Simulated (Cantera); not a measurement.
## Adiabatic ignition

An adiabatic, constant-pressure homogeneous reactor starts with C2H4 : O2 : N2 = 1 : 1.43 : 5.37 (molar parts), at 1475 K and 500000 Pa.

Model: GRI-Mech 3.0 (53 species, 325 reactions), integrated in Cantera. GRI-Mech 3.0 was tuned for natural gas; its chemistry of ethylene as a main component is partial and can be far from experiment.

```json
[
 {"t (s)": "2.00e-6", "T (K)": "1475", "x C2H4": "0.128", "x O2": "0.183", "x CH2O": "9.05e-8", "x CH2": "1.04e-12", "x HCN": "<1e-12", "x CO2": "1.32e-11", "x H2O": "7.92e-8"},
 {"t (s)": "5.70e-6", "T (K)": "1475", "x C2H4": "0.128", "x O2": "0.183", "x CH2O": "4.22e-5", "x CH2": "6.99e-9", "x HCN": "<1e-12", "x CO2": "1.37e-7", "x H2O": "3.92e-5"},
 {"t (s)": "1.62e-5", "T (K)": "2802", "x C2H4": "9.03e-6", "x O2": "1.87e-5", "x CH2O": "2.12e-5", "x CH2": "8.91e-5", "x HCN": "0.000442", "x CO2": "0.0186", "x H2O": "0.0841"},
 {"t (s)": "4.62e-5", "T (K)": "2780", "x C2H4": "1.45e-8", "x O2": "1.39e-5", "x CH2O": "4.48e-7", "x CH2": "1.98e-6", "x HCN": "0.000294", "x CO2": "0.0158", "x H2O": "0.0739"},
 {"t (s)": "0.000132", "T (K)": "2763", "x C2H4": "<1e-12", "x O2": "2.11e-5", "x CH2O": "5.24e-8", "x CH2": "7.21e-11", "x HCN": "6.84e-6", "x CO2": "0.0157", "x H2O": "0.0729"},
 {"t (s)": "0.000375", "T (K)": "2764", "x C2H4": "<1e-12", "x O2": "2.21e-5", "x CH2O": "5.21e-8", "x CH2": "4.74e-11", "x HCN": "1.50e-6", "x CO2": "0.0158", "x H2O": "0.0730"},
 {"t (s)": "0.00107", "T (K)": "2765", "x C2H4": "<1e-12", "x O2": "2.23e-5", "x CH2O": "5.21e-8", "x CH2": "4.58e-11", "x HCN": "1.07e-6", "x CO2": "0.0158", "x H2O": "0.0731"},
 {"t (s)": "0.00304", "T (K)": "2765", "x C2H4": "<1e-12", "x O2": "2.24e-5", "x CH2O": "5.21e-8", "x CH2": "4.56e-11", "x HCN": "1.00e-6", "x CO2": "0.0158", "x H2O": "0.0731"},
 {"t (s)": "0.00866", "T (K)": "2765", "x C2H4": "<1e-12", "x O2": "2.24e-5", "x CH2O": "5.21e-8", "x CH2": "4.56e-11", "x HCN": "1.00e-6", "x CO2": "0.0158", "x H2O": "0.0731"},
 {"t (s)": "0.0247", "T (K)": "2765", "x C2H4": "<1e-12", "x O2": "2.24e-5", "x CH2O": "5.21e-8", "x CH2": "4.56e-11", "x HCN": "1.00e-6", "x CO2": "0.0158", "x H2O": "0.0731"},
 {"t (s)": "0.0702", "T (K)": "2765", "x C2H4": "<1e-12", "x O2": "2.24e-5", "x CH2O": "5.21e-8", "x CH2": "4.56e-11", "x HCN": "1.00e-6", "x CO2": "0.0158", "x H2O": "0.0731"},
 {"t (s)": "0.200", "T (K)": "2765", "x C2H4": "<1e-12", "x O2": "2.24e-5", "x CH2O": "5.21e-8", "x CH2": "4.56e-11", "x HCN": "1.00e-6", "x CO2": "0.0158", "x H2O": "0.0731"}
]
```
x: mole fraction; the columns are a selection and need not sum to one.

```json
{
 "time_of_steepest_temperature_rise": "9.56 µs",
 "temperature at 0.200 s": "2765 K",
 "equilibrium_temperature": "2765 K",
 "x(C2H4) at 0.200 s": "<1e-12 (gas-phase equilibrium <1e-12)",
 "x(O2) at 0.200 s": "2.24e-5 (gas-phase equilibrium 2.24e-5)",
 "x(CH2O) at 0.200 s": "5.21e-8 (gas-phase equilibrium 5.21e-8)"
}
```
